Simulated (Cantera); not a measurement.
Predominance diagram of Fe at 1675 K against the partial pressures of O2 and SO2 (log10, bar). Standard-state values (1 bar) from the NASA 1993 polynomials, evaluated with Cantera. Candidates: Fe(δ), FeO(l), FeS(l), Fe2O3(s), Fe3O4(s). Only these pure phases compete in this equilibrium. FeO, FeS: taken at fixed stoichiometry.

Problem. Which phase is stable at these pairs, and which metal-bearing vapour leads over it? (-9.6, -3.4); (0, -5.9); (-7.7, -11); (-13.5, -6.8); (0, -2.5); (-5.8, -10.2); (-7.7, -8.5)

Solution. 
```tsv
log p(O2)	log p(SO2)	phase	chief vapour	log p (bar)
-9.6	-3.4	FeS(l)	Fe	-6.1
0	-5.9	Fe2O3(s)	FeO	-8.8
-7.7	-11	FeO(l)	Fe	-6.7
-13.5	-6.8	FeS(l)	Fe	-6.6
0	-2.5	Fe2O3(s)	FeO	-8.8
-5.8	-10.2	Fe3O4(s)	Fe	-7.6
-7.7	-8.5	FeO(l)	Fe	-6.7
```
